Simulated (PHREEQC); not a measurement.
Predominance of Ag at 40 °C: total Ag 2e-08 mol/kgw, F 0.037, in an inert sodium salt; pH is set by adding NaOH or an inert acid, and the ionic strength runs from 0.12 to 0.57 mol/kgw over the map. No CO2 enters from the air. The second axis is pe, inside the stability field of water, with full redox equilibrium. Solids allowed: Ag2O, AgMetal. Others were left out.  Each point names the form that holds most of the Ag.

Model: ion-association model, wateq4f.dat, run in PHREEQC.

### Question
Which form predominates at each of these points? (1) pH 6, pe 6.5 (Eh 0.40 V); (2) pH 5, pe 2 (Eh 0.12 V); (3) pH 7, pe 8 (Eh 0.50 V).

### Answer
(1) Ag+; (2) AgMetal (solid); (3) Ag+.

Phases and species missing from the database can't appear, and slow reactions may keep a real system off this map. Away from 25 °C the constants follow the database's enthalpies or fits; those with neither stay at their 25 °C values.
